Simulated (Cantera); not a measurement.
A freely propagating, adiabatic, planar premixed flame of C₂H₆ : O₂ : N₂ = 1 : 2.5 : 8.75 (molar parts), equivalence ratio 1.4, unburnt at 625 K and 500000 Pa; mixture-averaged transport, grid criteria slope 0.08 and curve 0.16, no radiation.

Model: GRI-Mech 3.0 (53 species, 325 reactions), integrated in Cantera. Burning velocities carry a grid error of a few per cent, more on coarse grids.

Question: How do the results move with these cheaper or finer settings: unity-Lewis-number transport; multicomponent transport; multicomponent+Soret transport; grid criteria slope 0.5, curve 1; grid criteria slope 0.25, curve 0.5; grid criteria slope 0.03, curve 0.06?

Answer: 
```
setting                               laminar burning velocity  thermal thickness  peak x(HCO)  peak x(H₂)  grid points
------------------------------------  ------------------------  -----------------  -----------  ----------  -----------
as above                                             84.7 cm/s          0.0857 mm      4.24e-5      0.0544          148
unity-Lewis-number transport                         64.1 cm/s           0.102 mm      3.01e-5      0.0520          148
multicomponent transport                             84.8 cm/s          0.0870 mm      4.23e-5      0.0545          148
multicomponent+Soret transport                       84.6 cm/s          0.0860 mm      4.32e-5      0.0541          148
grid criteria slope 0.5, curve 1                     91.3 cm/s          0.0968 mm      3.95e-5      0.0586           35
grid criteria slope 0.25, curve 0.5                  88.7 cm/s          0.0895 mm      4.21e-5      0.0557           58
grid criteria slope 0.03, curve 0.06                 84.5 cm/s          0.0842 mm      4.32e-5      0.0532          364
```
The base run took roughly 13 core-seconds.
Unity Lewis numbers drop preferential diffusion, which matters most where H2 and H carry the flame; Soret adds thermal diffusion.
